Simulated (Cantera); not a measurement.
A Cantera script and its output.

```python
import numpy as np
import cantera as ct

gas = ct.Solution("gri30.yaml")
gas.TPX = 1573, 740000, {'CH4': 1, 'CO2': 2.8}
inlet = ct.Reservoir(gas, clone=True)

reactor = ct.IdealGasConstPressureReactor(gas, energy="off", clone=False)
exhaust = ct.Reservoir(gas, clone=True)
tau = [2.6, 0.86, 0.29, 0.098, 0.033, 0.011, 0.0038][0]
for a, b in ((inlet, reactor), (reactor, exhaust)):
    ct.MassFlowController(a, b, mdot=lambda t: reactor.mass / tau)
net = ct.ReactorNet([reactor])
show = ['CH4', 'CO2', 'C2H6', 'CH3', 'H2O2', 'CH2CO']

rows = []
print(f"{'tau/s':>10s}{'T/K':>9s}" + "".join(f"{s:>11s}" for s in show))
for tau in [2.6, 0.86, 0.29, 0.098, 0.033, 0.011, 0.0038]:
    net.initial_time = 0.0
    net.advance(30 * tau)
    before = gas.X
    net.advance(40 * tau)
    drift = np.max(np.abs(gas.X - before) / (gas.X + 1e-9))
    rows.append([gas.T, *gas[show].X, drift])
    print(f"{tau:10.3e}{gas.T:9.1f}" + "".join(f"{x:11.3e}" for x in gas[show].X))
```

Result:

```
     tau/s      T/K        CH4        CO2       C2H6        CH3       H2O2      CH2CO
 2.600e+00   1573.0  2.771e-02  2.325e-01  2.057e-05  2.349e-05  3.878e-13  1.516e-05
 8.600e-01   1573.0  3.787e-02  2.887e-01  4.169e-05  3.469e-05  5.040e-13  3.057e-05
 2.900e-01   1573.0  5.588e-02  3.664e-01  9.618e-05  5.327e-05  5.501e-13  4.558e-05
 9.800e-02   1573.0  9.244e-02  4.703e-01  2.378e-04  8.282e-05  3.682e-13  3.985e-05
 3.300e-02   1573.0  1.511e-01  5.916e-01  4.932e-04  1.181e-04  1.161e-13  1.636e-05
 1.100e-02   1573.0  2.059e-01  6.814e-01  8.264e-04  1.513e-04  2.262e-14  3.775e-06
 3.800e-03   1573.0  2.379e-01  7.202e-01  1.152e-03  1.772e-04  4.082e-15  6.004e-07
```

Cantera simulation using GRI-Mech 3.0 (53 species, 325 reactions); the numbers are that mechanism's predictions, not measurements.
